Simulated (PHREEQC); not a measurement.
Na2CO3 is added in steps, without added water, to 1 kg of water holding 0.024 mol/kgw KH2PO4, 6.9e-05 mol/kgw Na2SO4 and 0.036 mol/kgw NaCl, at 25 °C. Oxygen is held at 0.21 atm. CO2 from the air is kept out. Only these solids could form: Halite, Mirabilite, Nahcolite, Natron.

Base run: PHREEQC, ion-association model, wateq4f.dat. Each further column changes one thing. The table gives pH.

```
Na2CO3 added (mol)  base  diluted 100-fold with water  NaCl from 0.036 to 0.0072 mol/kgw  temperature from 25 to 35 °C  no solid may form
------------------  ----  ---------------------------  ---------------------------------  ----------------------------  -----------------
0                   4.57                         5.41                               4.61                          4.57               4.57
0.0027              6.22                        10.63                               6.27                          6.19               6.22
0.00495             6.48                        10.77                               6.53                          6.45               6.48
0.00765             6.70                        10.86                               6.75                          6.67               6.70
0.01035             6.89                        10.92                               6.93                          6.85               6.89
0.01305             7.06                        10.96                               7.10                          7.03               7.06
0.0153              7.21                        10.99                               7.25                          7.18               7.21
0.018               7.42                        11.02                               7.46                          7.39               7.42
```

H3PO4, which wateq4f.dat lacks, is added to it with the constant of phreeqc.dat.
